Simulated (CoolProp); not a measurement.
The fluid at 154.93 K and 0.181 MPa flows at 0.38 m/s in a round tube of 50 mm bore and 1.5 µm roughness, fully developed (64/Re and Nu = 3.66 if laminar; Colebrook and Gnielinski if turbulent). The same conditions are run with several fluids, on thermodynamics alone (safety and materials aside).

Computed with CoolProp (reference Helmholtz-energy equation of state of each fluid (CHF3 (R23): Penoncello 2003; isobutane: Bücker 2006; R22: Kamei 1995; n-butane: Bücker 2006; n-pentane: Thol 2019)).

### Question
Rank CHF3 (R23), isobutane, R22, n-butane, n-pentane by Reynolds number, highest first.

### Answer
CHF3 (R23) (48200), n-pentane (38700), R22 (21900), n-butane (11300), isobutane (8850)

```
fluid       Darcy friction factor  pressure drop (Pa/m)  heat-transfer coefficient (W/(m² K))  mass flow (kg/h)
----------  ---------------------  --------------------  ------------------------------------  ----------------
CHF3 (R23)                 0.0212                  48.2                                   909              4240
isobutane                  0.0320                  32.4                                   294              1880
R22                        0.0254                  59.4                                   558              4350
n-butane                   0.0299                  31.0                                   389              1920
n-pentane                  0.0222                  24.2                                   707              2020
```

Transport values come from each fluid's own correlations; those of R22, n-pentane are estimates that may be off by 10 % or more.
